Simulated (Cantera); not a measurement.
Predominance diagram of V at 1152 °C against the partial pressures of O₂ and N₂ (log10, bar). Cantera with NASA thermochemical tables; ideal gases at 1 bar, condensed phases pure. Candidates: V(s), VN(s), VO(s), V₂O₃(s), V₂O₄(s), V₂O₅(l). Only these pure phases compete in this equilibrium. VN, VO: taken at fixed stoichiometry. Not in the tables: V₃O₅ to V₆O₁₃, V₂N.

```
log p(N₂) \ log p(O₂)
        columns: -31, -29.4, -27.7, -26.1, -24.5, -22.8, -21.2, -19.6, -17.9, -16.3, -14.7, -13.1, -11.4, -9.8, -8.2, -6.5, -4.9, -3.3, -1.6, 0
      0  A A A A A A A A A B B B B B B C C C D D
   -0.8  A A A A A A A A A B B B B B B C C C D D
   -1.5  A A A A A A A A A B B B B B B C C C D D
   -2.2  A A A A A A A A A B B B B B B C C C D D
     -3  A A A A A A A A E B B B B B B C C C D D
   -3.8  A A A A A A A A E B B B B B B C C C D D
   -4.5  A A A A A A A E E B B B B B B C C C D D
   -5.2  A A A A A A A E E B B B B B B C C C D D
     -6  A A A A A A E E E B B B B B B C C C D D
   -6.8  A A A A A A E E E B B B B B B C C C D D
   -7.5  F F F F F F E E E B B B B B B C C C D D
   -8.2  F F F F F F E E E B B B B B B C C C D D
     -9  F F F F F F E E E B B B B B B C C C D D
```

A: VN(s); B: V₂O₃(s); C: V₂O₄(s); D: V₂O₅(l); E: VO(s); F: V(s).
